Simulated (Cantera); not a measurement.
Feed: 1 mol SiC, 0.083 mol H2O, 990 mol H2.

Cantera equilibrium calculation (NASA polynomials, part measured and part estimated; ideal gas, pure solids and liquids). Candidate condensed phases: C, C6H6, C7H8, C8H18, H2O, Si, SiC, SiO2; 123 gas species. Mutual solubility and eutectic melting of coexisting phases are not modelled. Rates play no part.

Problem. What condenses at these points (T in °C, P in Pa): (1750, 1000); (1350, 1); (1750, 1); (1750, 0.10); (1550, 1000000); (1650, 100000); (1300, 0.10); (1450, 1)?

Solution. 
```
T (°C)  P in Pa  condensed phases  Si condensed (%)
------  -------  ----------------  ----------------
1750       1000               SiC              30.8
1350          1           C + SiC              81.8
1750          1          gas only               0.0
1750       0.10          gas only               0.0
1550    1000000          Si + SiC              87.9
1650     100000               SiC              90.9
1300       0.10           C + SiC              46.2
1450          1                 C               0.0
```
